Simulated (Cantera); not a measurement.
Cantera run, input and output.

```python
import numpy as np
import cantera as ct

gas = ct.Solution("gri30.yaml")
gas.TPX = 623, 100000, {'CH4': 1, 'O2': 1.25, 'N2': 4.7}
inlet = ct.Reservoir(gas, clone=True)
gas.equilibrate("HP")  # start burning
reactor = ct.IdealGasConstPressureReactor(gas, energy="on", clone=False)
exhaust = ct.Reservoir(gas, clone=True)
tau = [0.066, 0.024, 0.0088, 0.0032, 0.0012, 0.00042, 0.00015, 5.5e-05, 2e-05][0]
for a, b in ((inlet, reactor), (reactor, exhaust)):
    ct.MassFlowController(a, b, mdot=lambda t: reactor.mass / tau)
net = ct.ReactorNet([reactor])
show = ['CH4', 'O2', 'H2O2', 'NO', 'CH2O', 'H2O']

rows = []
print(f"{'tau/s':>10s}{'T/K':>9s}" + "".join(f"{s:>11s}" for s in show))
for tau in [0.066, 0.024, 0.0088, 0.0032, 0.0012, 0.00042, 0.00015, 5.5e-05, 2e-05]:
    net.initial_time = 0.0
    net.advance(30 * tau)
    before = gas.X
    net.advance(40 * tau)
    drift = np.max(np.abs(gas.X - before) / (gas.X + 1e-9))
    rows.append([gas.T, *gas[show].X, drift])
    print(f"{tau:10.3e}{gas.T:9.1f}" + "".join(f"{x:11.3e}" for x in gas[show].X))
```

Output:

```
     tau/s      T/K        CH4         O2       H2O2         NO       CH2O        H2O
 6.600e-02   2061.8  6.424e-04  1.475e-04  2.712e-09  1.281e-04  3.702e-06  1.622e-01
 2.400e-02   2061.3  1.143e-03  3.542e-04  6.149e-09  1.276e-04  8.110e-06  1.633e-01
 8.800e-03   2058.2  1.775e-03  8.086e-04  1.439e-08  1.124e-04  1.665e-05  1.648e-01
 3.200e-03   2048.5  2.580e-03  1.810e-03  3.497e-08  8.551e-05  3.322e-05  1.664e-01
 1.200e-03   2025.4  3.807e-03  4.035e-03  8.842e-08  5.419e-05  6.539e-05  1.672e-01
 4.200e-04   1950.4  7.532e-03  1.169e-02  3.108e-07  1.812e-05  1.586e-04  1.647e-01
 1.500e-04    623.0  1.439e-01  1.799e-01  2.209e-19  3.746e-19  4.110e-17  4.853e-15
 5.500e-05    623.0  1.439e-01  1.799e-01 -4.400e-21 -7.622e-21 -8.347e-19 -9.875e-17
 2.000e-05    623.0  1.439e-01  1.799e-01 -1.811e-23 -4.912e-23 -5.220e-21 -6.361e-19
```

Computed with Cantera and GRI-Mech 3.0 (53 species, 325 reactions).
